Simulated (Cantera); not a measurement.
Input (Python, Cantera) and output of one run.

```python
import numpy as np
import cantera as ct

gas_names = """
    NO2 N2
""".split()
cond_names = """
    NbO(s) NbO(L) Nb2O5(s) Nb2O5(L)
""".split()


def load(file, names, dense=False):
    # The tables refer to 1 bar. Condensed volumes are neglected.
    table = {s.name: s for s in ct.Species.list_from_file(file)}
    out = []
    for n in names:
        d = dict(table[n].input_data)
        d["thermo"] = dict(d["thermo"], **{"reference-pressure": 1e5})
        if dense:
            d["equation-of-state"] = {"model": "constant-volume", "density": "1e6 g/cm^3"}
        out.append(ct.Species.from_dict(d))
    return out


species = {s.name: s for s in load("nasa_gas.yaml", gas_names) + load("nasa_condensed.yaml", cond_names)}
# Each term lists the table entries of one substance; the one whose range holds T is used.
reactions = {
    '6 NO2(g) + 8 NbO = 4 Nb2O5 + 3 N2(g)':
        [(-6, ['NO2']), (-8, ['NbO(s)', 'NbO(L)']), (4, ['Nb2O5(s)', 'Nb2O5(L)']), (3, ['N2'])],
}


def pick(names, T):
    return next(species[n] for n in names if species[n].thermo.min_temp <= T <= species[n].thermo.max_temp)


results = []
for label, terms in reactions.items():
    print(label)
    print("     T/K   dH/kJ  dS/(J/K)   dG/kJ   log10 K")
    for T in [300, 550, 650, 750, 850, 950, 1050, 1150, 1250]:
        used = [(nu, pick(names, T)) for nu, names in terms]
        dH = sum(nu * s.thermo.h(T) for nu, s in used) / 1e6
        dS = sum(nu * s.thermo.s(T) for nu, s in used) / 1e3
        dG = dH - T * dS / 1e3
        logK = -dG * 1e6 / (ct.gas_constant * T * np.log(10))
        results.append((label, T, dH, dS, dG, logK, [s.name for _, s in used]))
        print(f"{T:8g} {dH:8.1f} {dS:8.1f} {dG:8.1f} {logK:8.2f}")
```

Result:

```
6 NO2(g) + 8 NbO = 4 Nb2O5 + 3 N2(g)
     T/K   dH/kJ  dS/(J/K)   dG/kJ   log10 K
     300  -4446.0   -684.6  -4240.6   738.34
     550  -4427.8   -640.9  -4075.3   387.03
     650  -4420.1   -628.0  -4011.8   322.39
     750  -4412.4   -617.0  -3949.6   275.07
     850  -4404.7   -607.4  -3888.4   238.95
     950  -4397.3   -599.2  -3828.1   210.48
    1050  -4390.2   -592.1  -3768.5   187.47
    1150  -4383.5   -586.0  -3709.6   168.49
    1250  -4377.3   -580.8  -3651.3   152.58
```

Cantera with NASA thermochemical tables; ideal gases at 1 bar, condensed phases pure. NbO: taken at fixed stoichiometry. Condensed species are held in their standard states even where they would react or evaporate.
